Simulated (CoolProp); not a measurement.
Saturation properties of CF3OCH3 (HFE-143m).

Model: reference Helmholtz-energy equation of state, Akasaka 2012, in CoolProp.

```tsv
T (K)	p (MPa)	liquid cp (kJ/(kg K))	vapour Z
291.4	0.4691	1.450	0.8638
297.6	0.5651	1.472	0.8461
303.8	0.6753	1.498	0.8270
310	0.8008	1.526	0.8063
316.1	0.9405	1.559	0.7844
322.3	1.100	1.598	0.7604
328.5	1.280	1.645	0.7345
334.7	1.480	1.702	0.7064
340.9	1.703	1.776	0.6756
347.1	1.951	1.874	0.6418
```

It boils at 249.6 K under 1 atm.
